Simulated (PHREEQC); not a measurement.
# Hard or scaling water: an equilibrium model

Dissolve 4.6 mmol/kgw Ca(HCO3)2, 0.23 mmol/kgw NaF and 0.061 mmol/kgw KCl at 20 °C. Closed to the air; pH follows from the charge balance.

All values are PHREEQC results (ion-association model, wateq4f.dat), not measurements.

Problem. Give the saturation index SI = log(IAP/K) of Nahcolite (NaHCO3), Fluorite (CaF2), before anything precipitates. Which could form?

Solution. Nahcolite -5.21; Fluorite +0.69. Supersaturated: Fluorite. (pH 8.00.)
